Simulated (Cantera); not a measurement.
An adiabatic, constant-volume homogeneous reactor starts with C2H4 : O2 : N2 = 1 : 3.75 : 14.1 (molar parts), at 973 K and 0.530 bar. Integrator tolerance rtol = 1e-08.

Cantera simulation using GRI-Mech 3.0 (53 species, 325 reactions); the numbers are that mechanism's predictions, not measurements. GRI-Mech 3.0 was tuned for natural gas; its chemistry of ethylene as a main component is partial and can be far from experiment. Below about 1000 K GRI-Mech 3.0 lacks low-temperature oxidation paths.

Question: What does this change do: C2H4 1 to 0.41 parts?

Answer: 
```tsv
quantity	before	after
time of steepest temperature rise	0.502 s	0.171 s
temperature at 6.00 s	2711 K	2000 K
equilibrium temperature	2711 K	1998 K
x(C2H4) at 6.00 s	<1e-12 (gas-phase equilibrium <1e-12)	<1e-12 (gas-phase equilibrium <1e-12)
x(O2) at 6.00 s	0.0431 (gas-phase equilibrium 0.0431)	0.135 (gas-phase equilibrium 0.135)
x(C2H) at 6.00 s	<1e-12 (gas-phase equilibrium <1e-12)	<1e-12 (gas-phase equilibrium <1e-12)
x(HCO) at 6.00 s	1.70e-8 (gas-phase equilibrium 1.70e-8)	<1e-12 (gas-phase equilibrium <1e-12)
x(NO) at 6.00 s	0.0141 (gas-phase equilibrium 0.0141)	0.00551 (gas-phase equilibrium 0.00605)
```

Question: What does this change do: initial temperature 973 to 1625 K?

Answer: 
```
quantity                                                            before                                    after
---------------------------------  ---------------------------------------  ---------------------------------------
time of steepest temperature rise                                  0.502 s                                  39.8 µs
temperature at 6.00 s                                               2711 K                                   2878 K
equilibrium temperature                                             2711 K                                   2878 K
x(C2H4) at 6.00 s                    <1e-12 (gas-phase equilibrium <1e-12)    <1e-12 (gas-phase equilibrium <1e-12)
x(O2) at 6.00 s                      0.0431 (gas-phase equilibrium 0.0431)    0.0470 (gas-phase equilibrium 0.0470)
x(C2H) at 6.00 s                     <1e-12 (gas-phase equilibrium <1e-12)    <1e-12 (gas-phase equilibrium <1e-12)
x(HCO) at 6.00 s                   1.70e-8 (gas-phase equilibrium 1.70e-8)  4.62e-8 (gas-phase equilibrium 4.62e-8)
x(NO) at 6.00 s                      0.0141 (gas-phase equilibrium 0.0141)    0.0183 (gas-phase equilibrium 0.0183)
```
